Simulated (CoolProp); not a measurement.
A single-stage vapour-compression cycle with the fluid: evaporating at 288.15 K (dew point), condensing at 343.15 K (bubble point), superheat 0 K, subcooling 5 K, compressor efficiency 0.6, no pressure losses. The same conditions are run with several fluids, on thermodynamics alone (safety and materials aside).

Model: reference Helmholtz-energy equation of state of each fluid (R114: Platzer 1990; R152A: Outcalt 1996; R113: Marx 1992; c-C4F8 (RC318): Platzer 1990; R1336mzz(Z): McLinden 2020; R1234ze(E): Thol 2016), in CoolProp. The equations of Platzer and Polt are older, rougher fits.

| fluid | cooling COP | pressure ratio | discharge temperature (K) | refrigerating effect (kJ/kg) | volumetric capacity (kJ/m³) |
|---|---|---|---|---|---|
| R114 | 2.35 | 4.82 | 346.0 | 80.8 | 935 |
| R152A | 2.42 | 4.30 | 377.8 | 197 | 2680 |
| R113 | 2.58 | 6.77 | 353.7 | 108 | 255 |
| c-C4F8 (RC318) | 1.93 | 4.77 | 343.1 | 50.7 | 1030 |
| R1336mzz(Z) | 2.44 | 6.69 | 346.1 | 110 | 381 |
| R1234ze(E) | 2.22 | 4.42 | 355.5 | 102 | 1970 |

The compression ends wet for: c-C4F8 (RC318).
